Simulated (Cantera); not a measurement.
# Silicon carbide growth: SiCl4 + CH4 + H2

Charge: 1 mol SiCl4, a varied amount of CH4, 110 mol H2, equilibrated at 160 Pa.

These are equilibrium values from Cantera (NASA tables, ideal gas, pure condensed phases), not measurements of a reactor. Candidate condensed phases: C, C6H6, C7H8, C8H18, Si, SiC; 109 gas species. Mutual solubility and eutectic melting of coexisting phases are not modelled. The tables' values for SiCl3 are old estimates. Equilibrium is a limit: real reactors are often held back by kinetics, nucleation or transport.

Stable condensed phases:

```
T in K \ n(CH4) in mol
         0.11 0.34 0.58 0.81    1  1.3  1.5  1.8    2  2.2
   1798     A    A    B    B    B    C    C    C    C    C
   1773     A    A    B    B    B    C    C    C    C    C
   1748     A    A    B    B    B    C    C    C    C    C
   1723     A    A    B    B    B    C    C    C    C    C
   1698     A    A    A    B    B    C    C    C    C    C
   1673     A    A    A    B    B    C    C    C    C    C
   1648     A    A    A    B    B    C    C    C    C    C
   1623     A    A    A    B    B    C    C    C    C    C
   1598     A    A    A    B    B    C    C    C    C    C
   1573     A    A    A    B    B    C    C    C    C    C
   1548     A    A    A    B    C    C    C    C    C    C
   1523     A    A    A    B    C    C    C    C    C    C
   1498     A    A    A    B    C    C    C    C    C    C
```

A: Si + SiC; B: SiC; C: C + SiC.
